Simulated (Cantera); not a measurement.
Cantera with NASA thermochemical tables; ideal gases at 1 bar, condensed phases pure. Values are per mole of reaction as written; species without (g) are pure solids or liquids, kept so even where they would boil at 1 bar.

**Question.** Between 300 and 823 K, where is each reaction favourable under standard conditions?
- Fe2O3 + 5 S ⇌ 2 FeS2 + SO3(g)
- 5 S + Fe2(SO4)3 ⇌ 2 FeS2 + 4 SO3(g)

**Answer.** 
- Fe2O3 + 5 S ⇌ 2 FeS2 + SO3(g): ΔG° is 52 kJ at 300 K and 30 kJ at 823 K; it stays positive (K < 1). ΔH° is 27 kJ and ΔS° -3 J/K at 823 K.
- 5 S + Fe2(SO4)3 ⇌ 2 FeS2 + 4 SO3(g): ΔG° is 457 kJ at 300 K and 152 kJ at 823 K; it stays positive (K < 1). ΔH° is 589 kJ and ΔS° 531 J/K at 823 K.
